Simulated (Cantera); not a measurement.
Charge: 1 mol Ti(NMe2)4, 2.5 mol NH3, equilibrated at 1200 K and 64.0 Pa.

Cantera equilibrium calculation (NASA polynomials, part measured and part estimated; ideal gas, pure solids and liquids). Candidate condensed phases: C, C6H6, C7H8, C8H18, Ti, TiC, TiN; 93 gas species. The feed counts by its element totals alone. TiN: taken at fixed stoichiometry. Equilibrium is a limit: real reactors are often held back by kinetics, nucleation or transport.

Base state: H2 0.851, N2 0.149, HCN 2.65e-5 (mole fractions); condensed: C(graphite) + TiN(s).

Task: What changes in the equilibrium state with this change: temperature from 1200 K to 1700 K?

Result: 
```tsv
species	before	after
H2	0.851	0.823
N2	0.149	0.170
H	7.20e-6	0.00528
C2H2 (acetylene)	8.74e-8	6.04e-5
HNC	1.32e-7	4.10e-5
HCN	2.65e-5	0.00137
C(graphite), mol	8.00	6.97
TiN(s), mol	1.00	0
TiC(s), mol	0	1.00
```
TiC: taken at fixed stoichiometry.
